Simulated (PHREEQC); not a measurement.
NaHCO3 is added in steps, without added water, to 1 kg of water holding 1.9 mmol/kgw NH4HF2, 3.1 mmol/kgw H2SiF6 and 0.077 mmol/kgw H3PO4, at 19 °C. Oxygen is held at 0.21 atm. No CO2 enters from the air. Only these solids could form: Quartz, Nahcolite, Natron.

Base run: PHREEQC, ion-association model, wateq4f.dat. Each further column changes one thing. The table gives SiF6-2 (mol/kgw).

```json
[
 {"NaHCO3 added (mol)": "0", "base": "0.00304", "NH4HF2 from 0.0019 to 0.00095 mol/kgw": "0.00277", "NH4HF2 left out": "0.00246", "no solid may form": "0.00304"},
 {"NaHCO3 added (mol)": "0.0022", "base": "0.00306", "NH4HF2 from 0.0019 to 0.00095 mol/kgw": "0.00282", "NH4HF2 left out": "0.00250", "no solid may form": "0.00306"},
 {"NaHCO3 added (mol)": "0.0055", "base": "0.00305", "NH4HF2 from 0.0019 to 0.00095 mol/kgw": "0.00282", "NH4HF2 left out": "0.00252", "no solid may form": "0.00305"},
 {"NaHCO3 added (mol)": "0.0088", "base": "0.00265", "NH4HF2 from 0.0019 to 0.00095 mol/kgw": "0.00240", "NH4HF2 left out": "0.00215", "no solid may form": "0.00274"},
 {"NaHCO3 added (mol)": "0.011", "base": "0.00219", "NH4HF2 from 0.0019 to 0.00095 mol/kgw": "0.00195", "NH4HF2 left out": "0.00171", "no solid may form": "___"},
 {"NaHCO3 added (mol)": "0.0132", "base": "0.00170", "NH4HF2 from 0.0019 to 0.00095 mol/kgw": "0.00147", "NH4HF2 left out": "___", "no solid may form": "0.00181"},
 {"NaHCO3 added (mol)": "0.0165", "base": "0.000970", "NH4HF2 from 0.0019 to 0.00095 mol/kgw": "0.000740", "NH4HF2 left out": "0.000514", "no solid may form": "___"},
 {"NaHCO3 added (mol)": "0.0198", "base": "0.000288", "NH4HF2 from 0.0019 to 0.00095 mol/kgw": "0.000105", "NH4HF2 left out": "___", "no solid may form": "0.000484"},
 {"NaHCO3 added (mol)": "0.022", "base": "2.03e-5", "NH4HF2 from 0.0019 to 0.00095 mol/kgw": "2.17e-6", "NH4HF2 left out": "___", "no solid may form": "0.000166"}
]
```

Q: Some entries are withheld; supply them.

A: 
- 0.011, no solid may form: 0.00229
- 0.0132, NH4HF2 left out: 0.00123
- 0.0165, no solid may form: 0.00111
- 0.0198, NH4HF2 left out: 1.13e-5
- 0.022, NH4HF2 left out: 2.90e-7

H3PO4, which wateq4f.dat lacks, is added to it with the constant of phreeqc.dat. SiF6-2 is the database's only silicon fluoride. In at least one series the solution becomes supersaturated in solids that the run did not let form, among them Quartz.
